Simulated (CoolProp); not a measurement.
A simple Rankine cycle with isopentane: condensing at 309.15 K, boiler at 0.6 MPa, turbine inlet 369.7 K, turbine efficiency 0.9, pump efficiency 0.7, no recuperator. Each further row changes one setting.

The numbers come from the reference Helmholtz-energy equation of state, Lemmon 2006 in CoolProp. It is a short technical equation, of lower accuracy than the large ones.

| case | thermal efficiency (%) | net work (kJ/kg) | heat in (kJ/kg) | turbine exit temperature (K) | volume ratio over the turbine |
|---|---|---|---|---|---|
| as stated | ? | 49.1 | 433 | 335.3 | 4.58 |
| turbine inlet 389.7 K | ? | 52.9 | ? | 356.1 | 4.51 |
| condensing temperature 301.15 K | 12.8 | 57.8 | 452 | 329.8 | ? |
| boiler pressure 0.42 MPa | 8.9 | 39.0 | 441 | 344.5 | 3.13 |
| turbine efficiency 0.8 | 10.0 | 43.5 | 433 | 338.2 | ? |

Question: What belongs in the gaps?

Answer: 
- as stated, thermal efficiency (%): 11.3
- turbine inlet 389.7 K, thermal efficiency (%): 11.1
- turbine inlet 389.7 K, heat in (kJ/kg): 477
- condensing temperature 301.15 K, volume ratio over the turbine: 5.94
- turbine efficiency 0.8, volume ratio over the turbine: 4.62
